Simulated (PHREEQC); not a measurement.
PHREEQC input (ion-association model, wateq4f.dat):

```
SOLUTION 1
  temp 30
  units mol/kgw
  pH 7 charge
  B 0.068
  F 0.272
  Cu(2) 0.034
  Cl 0.00898
  Na 0.0088
END
```

Output (species under 1e-08 mol/kgw left out):

```
Initial solution 1.

-----------------------------Solution composition------------------------------

	Elements           Molality       Moles

	B                 6.800e-02   6.800e-02
	Cl                8.980e-03   8.980e-03
	Cu(2)             3.400e-02   3.400e-02
	F                 2.720e-01   2.720e-01
	Na                8.800e-03   8.800e-03

----------------------------Description of solution----------------------------

                                       pH  =   2.702      Charge balance
                                       pe  =   4.000
                        Activity of water  =   0.998
                 Ionic strength (mol/kgw)  =   1.111e-01
                       Mass of water (kg)  =   1.000e+00
                 Total alkalinity (eq/kg)  =  -2.042e-01
                       Temperature (°C)  =  30.00
                  Electrical balance (eq)  =   3.258e-11
 Percent error, 100*(Cat-|An|)/(Cat+|An|)  =   0.00
                               Iterations  =  11
                                  Total H  = 1.110315e+02
                                  Total O  = 5.551565e+01

----------------------------Distribution of species----------------------------

                                               Log       Log       Log    mole V
   Species          Molality    Activity  Molality  Activity     Gamma  cm³/mol

   H+              2.424e-03   1.987e-03    -2.616    -2.702    -0.086      0.00
   H2O             5.551e+01   9.978e-01     1.744    -0.001     0.000     18.09
B             6.800e-02
   BF4-            6.221e-02   4.563e-02    -1.206    -1.341    -0.135     (0)
   BF3OH-          3.560e-03   2.611e-03    -2.449    -2.583    -0.135     (0)
   H3BO3           1.408e-03   1.445e-03    -2.851    -2.840     0.011     (0)
   BF2(OH)2-       8.226e-04   6.034e-04    -3.085    -3.219    -0.135     (0)
   BF(OH)3-        1.790e-06   1.313e-06    -5.747    -5.882    -0.135     (0)
Cl            8.980e-03
   Cl-             8.606e-03   6.495e-03    -2.065    -2.187    -0.122     (0)
   CuCl+           3.720e-04   2.827e-04    -3.429    -3.549    -0.119     (0)
   CuCl2           1.014e-06   1.040e-06    -5.994    -5.983     0.011     (0)
Cu(2)         3.400e-02
   Cu+2            3.295e-02   1.271e-02    -1.482    -1.896    -0.414     (0)
   CuF+            6.782e-04   5.247e-04    -3.169    -3.280    -0.111     (0)
   CuCl+           3.720e-04   2.827e-04    -3.429    -3.549    -0.119     (0)
   CuCl2           1.014e-06   1.040e-06    -5.994    -5.983     0.011     (0)
   CuOH+           8.399e-08   6.383e-08    -7.076    -7.195    -0.119     (0)
F             2.720e-01
   BF4-            6.221e-02   4.563e-02    -1.206    -1.341    -0.135     (0)
   HF              6.897e-03   7.076e-03    -2.161    -2.150     0.011     (0)
   BF3OH-          3.560e-03   2.611e-03    -2.449    -2.583    -0.135     (0)
   F-              2.884e-03   2.168e-03    -2.540    -2.664    -0.124     (0)
   BF2(OH)2-       8.226e-04   6.034e-04    -3.085    -3.219    -0.135     (0)
   CuF+            6.782e-04   5.247e-04    -3.169    -3.280    -0.111     (0)
   H2F2            1.060e-04   1.088e-04    -3.975    -3.963     0.011     (0)
   HF2-            8.115e-05   6.101e-05    -4.091    -4.215    -0.124     (0)
   NaF             8.283e-06   8.498e-06    -5.082    -5.071     0.011     (0)
   BF(OH)3-        1.790e-06   1.313e-06    -5.747    -5.882    -0.135     (0)
Na            8.800e-03
   Na+             8.792e-03   6.811e-03    -2.056    -2.167    -0.111     (0)
   NaF             8.283e-06   8.498e-06    -5.082    -5.071     0.011     (0)

------------------------------Saturation indices-------------------------------

  Phase               SI** log IAP   log K(303 K,   1 atm)

  Atacamite        -4.99      2.12    7.11  Cu2(OH)3Cl
  Cu(OH)2          -4.95      3.51    8.46  Cu(OH)2
  CuF2             -6.44     -7.22   -0.78  CuF2
  CuF2:2H2O        -2.63     -7.23   -4.59  CuF2:2H2O
  H2(g)           -13.40    -16.57   -3.17  H2
  H2O(g)           -1.38     -0.00    1.38  H2O
  Halite           -5.95     -4.35    1.59  NaCl
  Melanothallite   -9.85     -6.27    3.58  CuCl2
  O2(g)           -54.72    -57.65   -2.93  O2
  Tenorite         -3.93      3.51    7.44  CuO

**For a gas, SI = log10(fugacity). Fugacity = pressure * phi / 1 atm.
  For ideal gases, phi = 1.
```

This is a speciation only: nothing precipitates in the calculation. Real BF4- forms and hydrolyses slowly; the run takes it at equilibrium. Rows of some solids may be left out of the saturation table. The pe isn't typed and stays at its default of 4, so the indices of metals, sulfur and redox gases mean little.
